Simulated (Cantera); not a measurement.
# Thermodynamics of silicon oxide and oxynitride deposition, feed TEOS + CO2

Feed: 1 mol TEOS, a varied amount of CO2, at 1000 Pa.

Equilibrium computed with Cantera from the NASA thermochemical tables; the gas is ideal and each condensed phase is pure. Candidate condensed phases: C, C6H6, C7H8, C8H18, H2O, Si, SiC, SiO2; 123 gas species. The feed counts by its element totals alone. Mutual solubility and eutectic melting of coexisting phases are not modelled. The tables hold silica as quartz up to 1696 K and as liquid above; real silica turns to tridymite and cristobalite and melts near 1996 K. Equilibrium is a limit: real reactors are often held back by kinetics, nucleation or transport.

Question: Map the stable condensed phases over T = 748, 848, 948, 1048, 1148, 1248, 1348, 1448, 1548, 1648, 1748, 1848, 1948, 2048 K and n(CO2) in mol = 0.75, 1.4, 2, 2.7, 3.3, 4, 4.6, 5.3.

Answer: 
```
T in K \ n(CO2) in mol
         0.75  1.4    2  2.7  3.3    4  4.6  5.3
   2048     A    A    A    A    B    B    B    C
   1948     A    A    A    A    B    B    B    C
   1848     A    A    A    A    B    B    B    D
   1748     A    A    A    A    B    B    B    D
   1648     A    A    A    A    B    B    B    D
   1548     A    A    A    A    B    B    E    E
   1448     A    A    A    A    E    E    E    E
   1348     F    F    F    F    F    F    F    F
   1248     F    F    F    F    F    F    F    F
   1148     F    F    F    F    F    F    F    F
   1048     F    F    F    F    F    F    F    F
    948     F    F    F    F    F    F    F    F
    848     F    F    F    F    F    F    F    F
    748     F    F    F    F    F    F    F    F
```
A: C + SiC; B: SiC; C: gas only; D: SiO2; E: SiC + SiO2; F: C + SiO2.
